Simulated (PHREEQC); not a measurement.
PHREEQC input (ion-association model, wateq4f.dat):

```
SOLUTION 1
  temp 62
  units mmol/kgw
  pH 7 charge
  S(6) 27.3
  Al 18.2
  Cl 0.074
  Zn 0.037
  F 2.6
  Na 2.6
END
```

Output (species under 1e-08 mol/kgw left out):

```
Initial solution 1.

-----------------------------Solution composition------------------------------

	Elements           Molality       Moles

	Al                1.820e-02   1.820e-02
	Cl                7.400e-05   7.400e-05
	F                 2.600e-03   2.600e-03
	Na                2.600e-03   2.600e-03
	S(6)              2.730e-02   2.730e-02
	Zn                3.700e-05   3.700e-05

----------------------------Description of solution----------------------------

                                       pH  =   3.674      Charge balance
                                       pe  =   4.000
                        Activity of water  =   0.999
                 Ionic strength (mol/kgw)  =   4.345e-02
                       Mass of water (kg)  =   1.000e+00
                 Total alkalinity (eq/kg)  =  -1.185e-13
                       Temperature (°C)  =  62.00
                  Electrical balance (eq)  =  -1.969e-13
 Percent error, 100*(Cat-|An|)/(Cat+|An|)  =  -0.00
                               Iterations  =  13
                                  Total H  = 1.110136e+02
                                  Total O  = 5.561598e+01

----------------------------Distribution of species----------------------------

                                               Log       Log       Log    mole V
   Species          Molality    Activity  Molality  Activity     Gamma  cm³/mol

   H+              2.491e-04   2.119e-04    -3.604    -3.674    -0.070      0.00
   H2O             5.551e+01   9.994e-01     1.744    -0.000     0.000     18.34
Al            1.820e-02
   AlSO4+          1.151e-02   9.425e-03    -1.939    -2.026    -0.087     (0)
   AlF+2           2.258e-03   1.051e-03    -2.646    -2.978    -0.332     (0)
   Al(SO4)2-       2.146e-03   1.756e-03    -2.668    -2.755    -0.087     (0)
   Al+3            1.647e-03   3.845e-04    -2.783    -3.415    -0.632     (0)
   AlOH+2          3.619e-04   1.685e-04    -3.441    -3.773    -0.332     (0)
   AlF2+           1.700e-04   1.404e-04    -3.770    -3.853    -0.083     (0)
   Al(OH)2+        1.014e-04   8.377e-05    -3.994    -4.077    -0.083     (0)
   AlHSO4+2        6.424e-07   2.871e-07    -6.192    -6.542    -0.350     (0)
   Al(OH)3         4.773e-07   4.821e-07    -6.321    -6.317     0.004     (0)
   AlF3            4.061e-07   4.102e-07    -6.391    -6.387     0.004     (0)
   Al(OH)4-        1.207e-08   9.878e-09    -7.918    -8.005    -0.087     (0)
Cl            7.400e-05
   Cl-             7.399e-05   5.998e-05    -4.131    -4.222    -0.091     (0)
F             2.600e-03
   AlF+2           2.258e-03   1.051e-03    -2.646    -2.978    -0.332     (0)
   AlF2+           1.700e-04   1.404e-04    -3.770    -3.853    -0.083     (0)
   AlF3            4.061e-07   4.102e-07    -6.391    -6.387     0.004     (0)
   F-              2.773e-07   2.244e-07    -6.557    -6.649    -0.092     (0)
   HF              1.438e-07   1.453e-07    -6.842    -6.838     0.004     (0)
Na            2.600e-03
   Na+             2.522e-03   2.068e-03    -2.598    -2.684    -0.086     (0)
   NaSO4-          7.821e-05   6.460e-05    -4.107    -4.190    -0.083     (0)
S(6)          2.730e-02
   AlSO4+          1.151e-02   9.425e-03    -1.939    -2.026    -0.087     (0)
   SO4-2           1.108e-02   5.058e-03    -1.955    -2.296    -0.341     (0)
   Al(SO4)2-       2.146e-03   1.756e-03    -2.668    -2.755    -0.087     (0)
   HSO4-           3.163e-04   2.589e-04    -3.500    -3.587    -0.087     (0)
   NaSO4-          7.821e-05   6.460e-05    -4.107    -4.190    -0.083     (0)
   ZnSO4           1.503e-05   1.519e-05    -4.823    -4.819     0.004     (0)
   Zn(SO4)2-2      1.084e-06   4.846e-07    -5.965    -6.315    -0.350     (0)
   AlHSO4+2        6.424e-07   2.871e-07    -6.192    -6.542    -0.350     (0)
Zn            3.700e-05
   Zn+2            2.087e-05   9.940e-06    -4.680    -5.003    -0.322     (0)
   ZnSO4           1.503e-05   1.519e-05    -4.823    -4.819     0.004     (0)
   Zn(SO4)2-2      1.084e-06   4.846e-07    -5.965    -6.315    -0.350     (0)

------------------------------Saturation indices-------------------------------

  Phase               SI** log IAP   log K(335 K,   1 atm)

  Al(OH)3(a)       -1.05      7.61    8.66  Al(OH)3
  Basaluminite     -1.92     20.78   22.70  Al4(OH)10SO4
  Bianchite        -5.52     -7.30   -1.78  ZnSO4:6H2O
  Boehmite          1.30      7.61    6.30  AlOOH
  Diaspore          2.72      7.61    4.88  AlOOH
  Gibbsite          1.34      7.61    6.27  Al(OH)3
  Goslarite        -5.61     -7.30   -1.69  ZnSO4:7H2O
  H2(g)           -15.35    -18.64   -3.29  H2
  H2O(g)           -0.66     -0.00    0.66  H2O
  Halite           -8.56     -6.91    1.66  NaCl
  Jurbanite         1.19     -2.04   -3.23  AlOHSO4
  Mirabilite       -8.09     -7.67    0.42  Na2SO4:10H2O
  O2(g)           -41.41    -44.48   -3.07  O2
  Thenardite       -7.44     -7.66   -0.23  Na2SO4
  Zincite(c)       -7.03      2.34    9.37  ZnO
  Zincosite        -8.75     -7.30    1.46  ZnSO4
  Zn(OH)2-a       -10.11      2.34   12.45  Zn(OH)2
  Zn(OH)2-b        -9.41      2.34   11.75  Zn(OH)2
  Zn(OH)2-c        -9.86      2.34   12.20  Zn(OH)2
  Zn(OH)2-e        -9.16      2.34   11.50  Zn(OH)2
  Zn(OH)2-g        -9.37      2.34   11.71  Zn(OH)2
  Zn2(OH)2SO4     -12.45     -4.95    7.50  Zn2(OH)2SO4
  Zn2(OH)3Cl      -18.41     -3.21   15.20  Zn2(OH)3Cl
  Zn3O(SO4)2      -26.26    -12.25   14.00  ZnO:2ZnSO4
  Zn4(OH)6SO4     -28.66     -0.26   28.40  Zn4(OH)6SO4
  Zn5(OH)8Cl2     -42.57     -4.07   38.50  Zn5(OH)8Cl2
  ZnCl2           -19.06    -13.45    5.62  ZnCl2
  ZnF2            -15.72    -18.30   -2.58  ZnF2
  ZnMetal         -35.78    -13.00   22.78  Zn
  ZnO(a)           -8.97      2.34   11.31  ZnO
  ZnSO4:H2O        -5.87     -7.30   -1.43  ZnSO4:H2O

**For a gas, SI = log10(fugacity). Fugacity = pressure * phi / 1 atm.
  For ideal gases, phi = 1.
```

No solid was allowed to form. The solution is supersaturated, for example in Boehmite (slow to form), Gibbsite (slow to form), so a real one may precipitate; this is no full list. At this temperature some constants are extrapolated from 25 °C, and those without enthalpy data are left unchanged. Fluoro complexes past AlF4- and FeF3 are missing from the database. Rows of some solids may be left out of the saturation table. The pe isn't typed and stays at its default of 4, so the indices of metals, sulfur and redox gases mean little. Solids whose constants lack an enthalpy keep their 25 °C log K in the table.
